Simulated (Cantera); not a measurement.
Cantera with NASA thermochemical tables; ideal gases at 1 bar, condensed phases pure. Values are per mole of reaction as written; species without (g) are pure solids or liquids, kept so even where they would boil at 1 bar.

**Question.** Between 2300 and 2650 K, where is each reaction favourable under standard conditions?
- NiS2 + Ni3S2 = 4 NiS

**Answer.** 
- NiS2 + Ni3S2 = 4 NiS: ΔG° is -8 kJ at 2300 K and -13 kJ at 2650 K; it stays negative (K > 1). ΔH° is 27 kJ and ΔS° 15 J/K at 2650 K.
